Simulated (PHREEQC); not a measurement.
A made-up water analysis in mg/L, 25 °C, pH 7.39, pe 10.1:

```csv
constituent,mg/L
Na,161
K,729
Ca,210
Mg,1.77
Cl,585
S(6) as SO4,828
Alkalinity as HCO3,188
Ba,1.49
Cd,1.22
Br,5.25
B,0.0957
```

Na is adjusted to close the charge balance.
Valence states are taken as typed.

Model: ion-association model, wateq4f.dat, run in PHREEQC.

- ionic strength = 0.0447 mol/kgw

```
species  molality  activity   log γ
-------  --------  --------  ------
K+         0.0183    0.0150  -0.086
Cl-        0.0165    0.0136  -0.086
Na+       0.00747   0.00619  -0.081
SO4-2     0.00685   0.00326  -0.322
Ca+2      0.00394   0.00192  -0.313
HCO3-     0.00298   0.00248  -0.078
CaSO4     0.00123   0.00125   0.004
```

No solid was allowed to form. Saturation is exceeded, for instance for Barite, Otavite; the values hold only as long as no solid forms. Complexes and solids missing from the database can't appear.
